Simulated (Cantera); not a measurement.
A Cantera script and its output.

```python
import numpy as np
import cantera as ct

gas = ct.Solution("gri30.yaml")
gas.TPX = 1198, 220000, {'C2H4': 0.01, 'O2': 0.0053, 'N2': 1}
reactor = ct.IdealGasConstPressureReactor(gas, energy="off", clone=False)
net = ct.ReactorNet([reactor])
net.rtol, net.atol = 1e-08, 1e-18
show = ['C2H4', 'O2', 'H2', 'CH2', 'NO', 'NO2', 'OH']
times = np.geomspace(8e-05, 10, 10)

steps = ct.SolutionArray(gas, extra=["t"])
rows = []
print(f"{'t/s':>10s}{'T/K':>9s}{'P/Pa':>11s}" + "".join(f"{s:>11s}" for s in show))
for t in times:
    while net.time < t:
        t_next = net.step()
        steps.append(gas.state, t=t_next)
    rows.append([np.interp(t, steps.t, y) for y in (steps.T, steps.P, *steps(*show).X.T)])
    print(f"{t:10.3e}{rows[-1][0]:9.1f}{rows[-1][1]:11.4g}" + "".join(f"{x:11.3e}" for x in rows[-1][2:]))
rate = np.gradient(steps.T, steps.t)
print("integrator steps:", len(steps.t))
if steps.T.max() > steps.T[0] + 200:
    print(f"time of steepest temperature rise: {steps.t[rate.argmax()]:.4e} s")
gas.TPX = 1198, 220000, {'C2H4': 0.01, 'O2': 0.0053, 'N2': 1}
gas.equilibrate("TP")
print(f"equilibrium (TP): T = {gas.T:.1f} K  " + "  ".join(f"{s} {gas[s].X[0]:.3e}" for s in show))
```

It prints:

```
       t/s      T/K       P/Pa       C2H4         O2         H2        CH2         NO        NO2         OH
 8.000e-05   1198.0    2.2e+05  9.849e-03  5.220e-03  1.207e-08  2.149e-17  2.360e-21  5.553e-29  5.909e-13
 2.947e-04   1198.0    2.2e+05  9.849e-03  5.220e-03  5.407e-08  6.619e-15  7.225e-19  4.588e-24  1.130e-10
 1.086e-03   1198.0    2.2e+05  7.903e-03  3.682e-03  1.074e-03  1.647e-07  1.791e-09  3.898e-11  2.217e-06
 4.000e-03   1198.0    2.2e+05  5.647e-03  1.503e-03  3.128e-03  4.068e-08  2.574e-09  4.448e-11  2.616e-07
 1.474e-02   1198.0    2.2e+05  4.423e-03  4.857e-04  4.460e-03  1.117e-08  1.397e-09  1.191e-11  3.075e-08
 5.429e-02   1198.0    2.2e+05  3.502e-03  1.174e-04  5.399e-03  1.816e-09  6.034e-10  2.088e-12  2.822e-09
 2.000e-01   1198.0    2.2e+05  2.704e-03  2.475e-05  6.155e-03  2.391e-10  3.596e-10  3.841e-13  4.568e-10
 7.368e-01   1198.0    2.2e+05  2.005e-03  4.086e-06  6.825e-03  2.613e-11  2.946e-10  5.941e-14  1.407e-10
 2.714e+00   1198.0    2.2e+05  1.383e-03  2.617e-07  7.430e-03  1.428e-12  2.613e-10  3.326e-15  7.278e-11
 1.000e+01   1198.0    2.2e+05  9.675e-04  3.101e-10  7.823e-03  4.129e-13  1.952e-10  2.841e-18  5.850e-11
integrator steps: 2000
equilibrium (TP): T = 1198.0 K  C2H4 9.270e-05  O2 9.025e-29  H2 1.132e-02  CH2 3.237e-14  NO 4.453e-18  NO2 2.329e-33  OH 1.246e-16
```

Detailed kinetics in Cantera: GRI-Mech 3.0 (53 species, 325 reactions). GRI-Mech 3.0 was tuned for natural gas; its chemistry of ethylene as a main component is partial and can be far from experiment. GRI-Mech 3.0 stops at C3 and has no aromatics, soot or wall deposition, so with more carbon than oxygen in the feed, carbon stays in small species such as C2H2 where larger ones or solid carbon would form.
